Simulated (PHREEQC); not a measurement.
PHREEQC input (Pitzer model, pitzer.dat):

```
SOLUTION 1
  temp 25
  pressure 100
  units mol/kgw
  pH 7 charge
  Br 4
  Li 4
  Cl 1.78
  Ca 0.39
  Mg 0.5
END
```

Output:

```
Initial solution 1.

-----------------------------Solution composition------------------------------

	Elements           Molality       Moles

	Br                4.000e+00   4.000e+00
	Ca                3.900e-01   3.900e-01
	Cl                1.780e+00   1.780e+00
	Li                4.000e+00   4.000e+00
	Mg                5.000e-01   5.000e-01

----------------------------Description of solution----------------------------

                                       pH  =   4.728      Charge balance
                                       pe  =   4.000
    Specific Conductance (µS/cm,  25°C)  = 191901
                        Density (g/cm³)  =   1.27541
                               Volume (L)  =   1.12769
                        Activity of water  =   0.692
                 Ionic strength (mol/kgw)  =   6.670e+00
                       Mass of water (kg)  =   1.000e+00
                 Total alkalinity (eq/kg)  =   3.065e-16
                       Temperature (°C)  =  25.00
                           Pressure (atm)  = 100.00
                  Electrical balance (eq)  =   5.537e-13
 Percent error, 100*(Cat-|An|)/(Cat+|An|)  =   0.00
                               Iterations  =  14
                         Gamma iterations  =   6
                      Osmotic coefficient  =   1.91236
                         Density of water  =   1.00148
                                  Total H  = 1.110124e+02
                                  Total O  = 5.550622e+01

----------------------------Distribution of species----------------------------

                                                    MacInnes  MacInnes
                                MacInnes       Log       Log       Log    mole V
   Species          Molality    Activity  Molality  Activity     Gamma  cm³/mol

   H+              9.418e-07   1.869e-05    -6.026    -4.728     1.298      0.00
   OH-             1.192e-08   3.939e-10    -7.924    -9.405    -1.481      5.87
   H2O             5.551e+01   6.924e-01     1.744    -0.160     0.000     17.99
Br            4.000e+00
   Br-             4.000e+00   3.554e+00     0.602     0.551    -0.051     26.30
Ca            3.900e-01
   Ca+2            3.900e-01   7.446e+00    -0.409     0.872     1.281    -13.35
Cl            1.780e+00
   Cl-             1.780e+00   1.120e+00     0.250     0.049    -0.201     20.19
Li            4.000e+00
   Li+             4.000e+00   4.735e+01     0.602     1.675     1.073      0.40
Mg            5.000e-01
   Mg+2            5.000e-01   2.067e+01    -0.301     1.315     1.616    -16.73
   MgOH+           9.298e-07   1.195e-06    -6.032    -5.923     0.109     (0)

------------------------------Saturation indices-------------------------------

  Phase               SI** log IAP   log K(298 K, 100 atm)

  Bischofite       -4.13      0.46    4.58  MgCl2:6H2O
  Brucite          -6.67    -17.49  -10.83  Mg(OH)2
  H2O(g)           -1.63     -0.16    1.47  H2O
  MgCl2_2H2O      -13.36      1.09   14.45  MgCl2:2H2O
  MgCl2_4H2O       -6.04      0.77    6.81  MgCl2:4H2O
  Portlandite     -12.75    -17.94   -5.19  Ca(OH)2

**For a gas, SI = log10(fugacity). Fugacity = pressure * phi / 1 atm.
  For ideal gases, phi = 1.
```

Precipitation was switched off in this run. Under pressure, the constants of complexes without a molar volume in the database are unreliable. Rows of some solids may be left out of the saturation table. The pe isn't typed and stays at its default of 4, so the indices of metals, sulfur and redox gases mean little. Solids without a molar volume get a wrong pressure term in the table.
